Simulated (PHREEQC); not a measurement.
Predominance of Fe at 25 °C: total Fe 0.003 mol/kgw, P 0.017, in an inert sodium salt; pH is set by adding NaOH or an inert acid, and the ionic strength runs from 0.070 to 0.29 mol/kgw over the map. No CO2 enters from the air. The second axis is pe, inside the stability field of water, with full redox equilibrium. Solids allowed: Goethite, Vivianite, Strengite, Magnetite. Others were left out.  Each point names the form that holds most of the Fe.

Computed with PHREEQC (ion-association model, wateq4f.dat).

### Question
At pe = 11, how does the predominant form change with pH (grid from 1 to 9, step 1)?

### Answer
FeH2PO4+2 at pH 1; Strengite (solid) at pH 2 to 3; Goethite (solid) at pH 4 to 9.

### Question
At pe = -3, how does the predominant form change with pH (grid from 4 to 13, step 1)?

### Answer
FeH2PO4+ at pH 4; Vivianite (solid) at pH 5 to 7; Magnetite (solid) at pH 8 to 9; Goethite (solid) at pH 10 to 13.

Phases and species missing from the database can't appear, and slow reactions may keep a real system off this map. H3PO4, which wateq4f.dat lacks, is added to it with the constant of phreeqc.dat. Solid Fe(OH)2 and iron metal are not in the database.
